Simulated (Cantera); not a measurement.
## Metals in furnace atmospheres: Al + H2O + H2

Input: 1 mol Al, 0.24 mol H2O, 11 mol H2.

Cantera equilibrium calculation (NASA polynomials, part measured and part estimated; ideal gas, pure solids and liquids). Candidate condensed phases: Al, Al2O3, H2O; 19 gas species. Mutual solubility and eutectic melting of coexisting phases are not modelled. Gases not in the tables: Al(OH)3. Kinetics and transport are ignored.

### Question
Map the stable condensed phases over T = 1275, 1300, 1325, 1350, 1375, 1400, 1425, 1450, 1475, 1500 K and P in Pa = 10, 35, 120, 440, 1600, 5500, 19000, 68000, 240000, 850000, 3000000.

### Answer
```
T in K \ P in Pa
              10      35     120     440    1600    5500   19000   68000  240000  850000 3000000
   1500        A       B       C       C       C       C       C       C       C       C       C
   1475        A       C       C       C       C       C       C       C       C       C       C
   1450        A       C       C       C       C       C       C       C       C       C       C
   1425        C       C       C       C       C       C       C       C       C       C       C
   1400        C       C       C       C       C       C       C       C       C       C       C
   1375        C       C       C       C       C       C       C       C       C       C       C
   1350        C       C       C       C       C       C       C       C       C       C       C
   1325        C       C       C       C       C       C       C       C       C       C       C
   1300        C       C       C       C       C       C       C       C       C       C       C
   1275        C       C       C       C       C       C       C       C       C       C       C
```
A: gas only; B: Al; C: Al + Al2O3.
